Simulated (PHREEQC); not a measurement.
PHREEQC input (ion-association model, wateq4f.dat):

```
SOLUTION 1
  temp 25
  units mol/kgw
  pH 7 charge
  Br 0.005
  Mg 0.0025
END
```

Output (species under 1e-08 mol/kgw left out):

```
Initial solution 1.

-----------------------------Solution composition------------------------------

	Elements           Molality       Moles

	Br                5.000e-03   5.000e-03
	Mg                2.500e-03   2.500e-03

----------------------------Description of solution----------------------------

                                       pH  =   6.890      Charge balance
                                       pe  =   4.000
                        Activity of water  =   1.000
                 Ionic strength (mol/kgw)  =   7.500e-03
                       Mass of water (kg)  =   1.000e+00
                 Total alkalinity (eq/kg)  =   2.169e-18
                       Temperature (°C)  =  25.00
                  Electrical balance (eq)  =   1.881e-13
 Percent error, 100*(Cat-|An|)/(Cat+|An|)  =   0.00
                               Iterations  =   4
                                  Total H  = 1.110124e+02
                                  Total O  = 5.550622e+01

----------------------------Distribution of species----------------------------

                                               Log       Log       Log    mole V
   Species          Molality    Activity  Molality  Activity     Gamma  cm³/mol

   H+              1.396e-07   1.287e-07    -6.855    -6.890    -0.035      0.00
   OH-             8.531e-08   7.778e-08    -7.069    -7.109    -0.040     (0)
   H2O             5.551e+01   9.999e-01     1.744    -0.000     0.000     18.07
Br            5.000e-03
   Br-             5.000e-03   4.565e-03    -2.301    -2.341    -0.040     (0)
Mg            2.500e-03
   Mg+2            2.500e-03   1.765e-03    -2.602    -2.753    -0.151     (0)
   MgOH+           5.424e-08   4.978e-08    -7.266    -7.303    -0.037     (0)

------------------------------Saturation indices-------------------------------

  Phase               SI** log IAP   log K(298 K,   1 atm)

  Brucite          -5.81     11.03   16.84  Mg(OH)2
  H2(g)           -21.78    -24.93   -3.15  H2
  H2O(g)           -1.51     -0.00    1.51  H2O
  O2(g)           -39.63    -42.52   -2.89  O2

**For a gas, SI = log10(fugacity). Fugacity = pressure * phi / 1 atm.
  For ideal gases, phi = 1.
```

No solid was allowed to form. Rows of some solids may be left out of the saturation table. The pe isn't typed and stays at its default of 4, so the indices of metals, sulfur and redox gases mean little.
